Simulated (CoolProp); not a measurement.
CHF3 (R23) at 293.15 K and 0.44 MPa flows at 23 m/s in a round tube of 1 mm bore and 1.5 µm roughness, fully developed (64/Re and Nu = 3.66 if laminar; Colebrook and Gnielinski if turbulent). Each further row changes one setting.

The numbers come from the reference Helmholtz-energy equation of state, Penoncello 2003 in CoolProp.

```
case             Reynolds number  Darcy friction factor  pressure drop (Pa/m)  heat-transfer coefficient (W/(m² K))  mass flow (kg/h)
---------------  ---------------  ---------------------  --------------------  ------------------------------------  ----------------
as stated                  20500                 0.0288            (withheld)                                   873             0.853
velocity 46 m/s            41100             (withheld)            (withheld)                                  1600              1.71
diameter 2 mm              41100                 0.0240            (withheld)                            (withheld)              3.41
```

Problem. What belongs in the gaps?

Solution. 
- as stated, pressure drop (Pa/m): 99800
- velocity 46 m/s, Darcy friction factor: 0.0259
- velocity 46 m/s, pressure drop (Pa/m): 360000
- diameter 2 mm, pressure drop (Pa/m): 41700
- diameter 2 mm, heat-transfer coefficient (W/(m² K)): 741

Viscosity comes from a separate model (Shan 2000). Thermal conductivity comes from a separate model (Shan 2000).
